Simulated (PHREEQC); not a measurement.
# City or well water (model solution)

Synthetic water in mg/kgw, 55 °C, pH 6.81, pe 12:

| constituent | mg/kgw |
|---|---|
| Na | 8.34 |
| K | 11.5 |
| Ca | 14.3 |
| Mg | 5.3 |
| Cl | 43 |
| S(6) as SO4 | 15.8 |
| Alkalinity as HCO3 | 16 |
| Cd | 0.0249 |
| O(0) (dissolved oxygen) | 0.186 |
| F | 0.63 |
| Ba | 2.71 |
| Ni | 0.0596 |

Cl is adjusted to close the charge balance.
Valence states are taken as typed.

Model: ion-association model, wateq4f.dat, run in PHREEQC.

Each row changes one thing in this solution. This is a speciation only: nothing precipitates in the calculation.

```
case                                         CO2 (mol/kgw)  CaSO4 (mol/kgw)  CaHCO3+ (mol/kgw)  Ni+2 (mol/kgw)  NiCO3 (mol/kgw)  CaF+ (mol/kgw)  SI of Barite (BaSO4)  SI of Otavite (CdCO3)
-------------------------------------------  -------------  ---------------  -----------------  --------------  ---------------  --------------  --------------------  ---------------------
as made                                            7.31e-5          8.21e-6            1.18e-6         5.96e-7          3.84e-7         1.47e-7                 +0.88                  -1.67
Ca from 14.3 to 7.15 mg/kgw                        7.37e-5          4.39e-6            6.04e-7         5.88e-7          3.91e-7         7.52e-8                 +0.90                    [?]
O(0) from 0.186 to 0.372 mg/kgw                    7.31e-5          8.21e-6            1.18e-6         5.96e-7          3.84e-7         1.47e-7                 +0.88                  -1.67
pH from 6.81 to 5.81 at the same alkalinity       0.000740          8.21e-6            1.19e-6         9.07e-7              [?]         1.46e-7                 +0.87                    [?]
pH from 6.81 to 7.81 at the same alkalinity        7.00e-6          8.19e-6            1.13e-6         1.39e-7              [?]         1.46e-7                 +0.88                    [?]
```

Question: Complete the blanks.

Answer: 
- Ca from 14.3 to 7.15 mg/kgw, SI of Otavite (CdCO3): -1.65
- pH from 6.81 to 5.81 at the same alkalinity, NiCO3 (mol/kgw): 5.91e-8
- pH from 6.81 to 5.81 at the same alkalinity, SI of Otavite (CdCO3): -2.67
- pH from 6.81 to 7.81 at the same alkalinity, NiCO3 (mol/kgw): 8.59e-7
- pH from 6.81 to 7.81 at the same alkalinity, SI of Otavite (CdCO3): -0.70

Some of these states are supersaturated (in Barite, for instance). At this temperature some constants are extrapolated from 25 °C, and those without enthalpy data are left unchanged. The database's nickel carbonate constants are estimates that later reviews lower a good deal.
